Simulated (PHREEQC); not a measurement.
0.29 g of hydrous ferric oxide (600 m²/g; 0.2 weak and 0.005 strong sites per Fe, Dzombak-Morel constants, diffuse double layer) in 1 kg of water with 0.001 mol/kgw of an inert sodium salt and 0.012 mmol/kgw ZnCl2 and 0.019 mmol/kgw CdCl2, at 25 °C; the pH is set by adding NaOH or the inert anion's acid. O2 is buffered at 0.21 atm. The system is closed to CO2. Nothing may precipitate in this run.

Base run: PHREEQC, ion-association model, wateq4f.dat. Each further column changes one thing. The table gives Cd sorbed (%).

```tsv
pH	base	no electrostatic term (-no_edl)	background salt from 0.001 to 0.0001 mol/kgw	oxide from 0.29 to 1.4 g/kgw	0.00081 mol/kgw CuCl2 added
3	0.0	0.0	0.0	0.0	0.0
3.38	0.0	0.0	0.0	0.0	0.0
4.12	0.0	0.0	0.0	0.1	0.0
4.5	0.1	0.2	0.0	0.3	0.0
5.25	1.2	5.2	1.0	5.5	0.0
5.62	4.8	16.4	4.4	20.3	0.0
6.38	30.5	52.1	30.5	83.9	0.0
6.75	47.9	74.5	48.2	96.3	0.1
7.5	90.5	97.1	90.9	99.9	0.6
7.88	98.0	99.0	98.1	100.0	2.9
8.62	99.9	99.8	99.9	100.0	41.2
9	100.0	99.9	100.0	100.0	77.4
```

The oxide is taken as insoluble; below pH 4 it would dissolve. In at least one series the solution becomes supersaturated in solids that the run did not let form, among them Cu(OH)2, Atacamite. The database's constant for dissolved Cu(OH)2 is higher than later reviews accept.
